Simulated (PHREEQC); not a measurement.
NaOH is added in steps, without added water, to 1 kg of water holding 0.0032 mol MgSO4, 0.048 mol CaCl2 and 0.00014 mol LiCl, at 70 °C. No CO2 enters from the air. Precipitation was switched off in this run.

Base run: PHREEQC, Pitzer model, pitzer.dat. Each further column changes one thing. The table gives pH.

| NaOH added (mol) | base | CaCl2 from 0.048 to 0.0096 mol/kgw | temperature from 70 to 75 °C | diluted 10-fold with water |
|---|---|---|---|---|
| 0 | 6.33 | 6.37 | 6.28 | 6.39 |
| 0.001 | 9.48 | 9.55 | 9.37 | 9.70 |
| 0.003 | 9.97 | 10.04 | 9.86 | 10.18 |
| 0.004 | 10.09 | 10.17 | 9.98 | 10.30 |
| 0.005 | 10.19 | 10.28 | 10.08 | 10.40 |
| 0.007 | 10.34 | 10.43 | 10.24 | 10.54 |
| 0.008 | 10.41 | 10.49 | 10.30 | 10.60 |
| 0.009 | 10.46 | 10.55 | 10.35 | 10.65 |
| 0.011 | 10.55 | 10.64 | 10.44 | 10.74 |
| 0.012 | 10.59 | 10.68 | 10.48 | 10.78 |
| 0.013 | 10.63 | 10.72 | 10.52 | 10.81 |
| 0.015 | 10.69 | 10.79 | 10.58 | 10.87 |
| 0.016 | 10.72 | 10.82 | 10.61 | 10.90 |

In at least one series the solution becomes supersaturated in solids that the run did not let form, among them Brucite. Away from 25 °C the constants follow the database's enthalpies or fits; those with neither stay at their 25 °C values.
